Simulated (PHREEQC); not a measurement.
PHREEQC input (Pitzer model, pitzer.dat):

```
SOLUTION 1
  temp 25
  units mol/kgw
  pH 7 charge
  Br 0.00024
END
```

Output (species under 1e-08 mol/kgw left out):

```
Initial solution 1.

-----------------------------Solution composition------------------------------

	Elements           Molality       Moles

	Br                2.400e-04   2.400e-04

----------------------------Description of solution----------------------------

                                       pH  =   3.627      Charge balance
                                       pe  =   4.000
    Specific Conductance (µS/cm,  25°C)  = 100
                        Density (g/cm³)  =   0.99706
                               Volume (L)  =   1.00297
                        Activity of water  =   1.000
                 Ionic strength (mol/kgw)  =   2.400e-04
                       Mass of water (kg)  =   1.000e+00
                 Total alkalinity (eq/kg)  =  -2.400e-04
                       Temperature (°C)  =  25.00
                  Electrical balance (eq)  =  -1.299e-15
 Percent error, 100*(Cat-|An|)/(Cat+|An|)  =  -0.00
                               Iterations  =  10
                         Gamma iterations  =   2
                      Osmotic coefficient  =   0.99418
                         Density of water  =   0.99704
                                  Total H  = 1.110127e+02
                                  Total O  = 5.550622e+01

----------------------------Distribution of species----------------------------

                                                    MacInnes  MacInnes
                                MacInnes       Log       Log       Log    mole V
   Species          Molality    Activity  Molality  Activity     Gamma  cm³/mol

   H+              2.400e-04   2.358e-04    -3.620    -3.627    -0.008      0.00
   H2O             5.551e+01   1.000e+00     1.744    -0.000     0.000     18.07
Br            2.400e-04
   Br-             2.400e-04   2.358e-04    -3.620    -3.628    -0.008     24.65

------------------------------Saturation indices-------------------------------

  Phase               SI** log IAP   log K(298 K,   1 atm)

  H2O(g)           -1.50     -0.00    1.50  H2O

**For a gas, SI = log10(fugacity). Fugacity = pressure * phi / 1 atm.
  For ideal gases, phi = 1.
```

Precipitation was switched off in this run. Rows of some solids may be left out of the saturation table. The pe isn't typed and stays at its default of 4, so the indices of metals, sulfur and redox gases mean little.
